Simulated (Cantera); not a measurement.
A closed system holds: 1 mol CHF₃, 9.5 mol H₂, held at 1225 K and 240 Pa.

Equilibrium computed with Cantera from the NASA thermochemical tables; the gas is ideal and each condensed phase is pure. Candidate condensed phases: C, C₆H₆, C₇H₈, C₈H₁₈; 95 gas species. Equilibrium is a limit: real reactors are often held back by kinetics, nucleation or transport.

Base state: H₂ 0.739, HF 0.261, CH₄ 1.72e-5 (mole fractions); condensed: C(graphite).

What changes in the equilibrium state with this change: H₂ from 9.5 to 0.19 mol?


| species | before | after |
|---|---|---|
| HF | 0.261 | 0.773 |
| CF₄ | <1e-9 | 0.227 |
| H₂ | 0.739 | <1e-9 |
| CH₄ | 1.72e-5 | <1e-9 |
| C(graphite), mol | 1.000 | 0.595 |
Gases not in the tables: C₂F₆ and larger saturated fluorocarbons.
